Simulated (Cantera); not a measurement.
A Cantera script and what it prints.

```python
import numpy as np
import cantera as ct

gas_names = [...]  # 154 gases of nasa_gas.yaml made of C, Fe, H, N, O, S
cond_names = """
    C(gr) C6H6(L) C7H8(L) C8H18(L),n-octa Fe(a) Fe(c) Fe(d) Fe(L) FeC5O5(L) FeO(s) FeO(L) Fe(OH)2(s)
    Fe(OH)3(s) FeS(a) FeS(b) FeS(c) FeS(L) FeSO4(s) FeS2(s) Fe2O3(s) Fe2S3O12(s) Fe3O4(s) H2O(s) H2O(L)
    H2SO4(L) S(cr1) S(cr2) S(L)
""".split()


# ... load() reads the species with a 1 bar reference pressure and builds the phases ...
atoms = {
    'Fe': {'Fe': 1},
    'NH3': {'N': 1, 'H': 3},
    'CO': {'C': 1, 'O': 1},
    'H2S': {'H': 2, 'S': 1},
}
top_T = {'C(gr)': 4500, 'FeSO4(s)': 950, 'FeS2(s)': 1010, 'Fe2O3(s)': 1830, 'Fe2S3O12(s)': 1100, 'Fe3O4(s)': 1870}  # K; cautious upper limits of use, not melting points


# ... equilibrate(T, P, feed) seeds the gas with the atoms and calls Mixture.equilibrate('TP', solver="vcs", rtol=1e-11, max_steps=5000) ...
results = []
feed = {'Fe': 1, 'NH3': 12, 'CO': 17, 'H2S': 0.16}  # mol
T = 1650  # K
P = 133.322  # Pa
mix = equilibrate(T, P, feed)
results.append((T, P, feed, dict(zip(mix.species_names, mix.species_moles))))
x = sorted(zip(gas.X, gas.species_names), reverse=True)
print(f"T = {T:g} K  P = {P:g} Pa  gas = {mix.phase_moles(0):.4g} mol")
print("   x: " + "  ".join(f"{s} {v:.3e}" for v, s in x if v > 0.001))
print("   condensed (mol): " + ("  ".join(f"{mix.phase(i).name} {mix.phase_moles(i):.4g}"
      for i in range(1, mix.n_phases) if mix.phase_moles(i) > 1e-12) or "none"))
```

Result:

```
T = 1650 K  P = 133.322 Pa  gas = 41.34 mol
   x: H2 4.372e-01  CO 4.111e-01  N2 1.451e-01  Fe 2.026e-03  H 1.645e-03  S2 1.026e-03
   condensed (mol): Fe(c) 0.9162
```

Method: chemical equilibrium by Gibbs-energy minimisation in Cantera with the NASA 1993 tables (ideal gas, pure condensed phases).
